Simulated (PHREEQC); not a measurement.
Part of a PHREEQC output (ion-association model, wateq4f.dat) (species under 1e-09 mol/kgw left out):

```
Initial solution 1.

-----------------------------Solution composition------------------------------

	Elements           Molality       Moles

	Cl                4.200e-05   4.200e-05
	Li                4.200e-05   4.200e-05
	Mg                2.700e-01   2.700e-01
	S(6)              2.700e-01   2.700e-01

----------------------------Description of solution----------------------------

                                       pH  =   6.790      Charge balance
                                       pe  =   4.000
                        Activity of water  =   0.993
                 Ionic strength (mol/kgw)  =   4.578e-01
                       Mass of water (kg)  =   1.000e+00
                 Total alkalinity (eq/kg)  =   1.458e-16
                       Temperature (°C)  =  20.00
                  Electrical balance (eq)  =   7.190e-12
 Percent error, 100*(Cat-|An|)/(Cat+|An|)  =   0.00
                               Iterations  =   8
                                  Total H  = 1.110124e+02
                                  Total O  = 5.658622e+01

----------------------------Distribution of species----------------------------

                                               Log       Log       Log    mole V
   Species          Molality    Activity  Molality  Activity     Gamma  cm³/mol

   H+              2.109e-07   1.621e-07    -6.676    -6.790    -0.114      0.00
   OH-             6.485e-08   4.161e-08    -7.188    -7.381    -0.193     (0)
   H2O             5.551e+01   9.935e-01     1.744    -0.003     0.000     18.05
Cl            4.200e-05
   Cl-             4.200e-05   2.738e-05    -4.377    -4.563    -0.186     (0)
Li            4.200e-05
   Li+             3.779e-05   2.695e-05    -4.423    -4.569    -0.147     (0)
   LiSO4-          4.207e-06   2.895e-06    -5.376    -5.538    -0.162     (0)
Mg            2.700e-01
   MgSO4           1.556e-01   1.728e-01    -0.808    -0.762     0.046     (0)
   Mg+2            1.144e-01   3.415e-02    -0.941    -1.467    -0.525     (0)
   MgOH+           6.631e-07   4.802e-07    -6.178    -6.319    -0.140     (0)
S(6)          2.700e-01
   MgSO4           1.556e-01   1.728e-01    -0.808    -0.762     0.046     (0)
   SO4-2           1.144e-01   2.461e-02    -0.941    -1.609    -0.667     (0)
   LiSO4-          4.207e-06   2.895e-06    -5.376    -5.538    -0.162     (0)
   HSO4-           5.171e-07   3.485e-07    -6.286    -6.458    -0.171     (0)

------------------------------Saturation indices-------------------------------

  Phase               SI** log IAP   log K(293 K,   1 atm)

  Brucite          -5.07     12.11   17.18  Mg(OH)2
  Epsomite         -0.92     -3.10   -2.18  MgSO4:7H2O
  H2(g)           -21.58    -24.71   -3.13  H2
  H2O(g)           -1.64     -0.00    1.64  H2O
  O2(g)           -41.76    -44.61   -2.85  O2

**For a gas, SI = log10(fugacity). Fugacity = pressure * phi / 1 atm.
  For ideal gases, phi = 1.
```

Task: What share of the S does its main species hold, and what mean charge does dissolved S carry?

Result: MgSO4 holds 58 % of the S; over all its species the charge per S is -0.85.

Precipitation was switched off in this run. Species that the database lacks are ignored. Rows of some solids may be left out of the saturation table. The pe isn't typed and stays at its default of 4, so the indices of metals, sulfur and redox gases mean little.
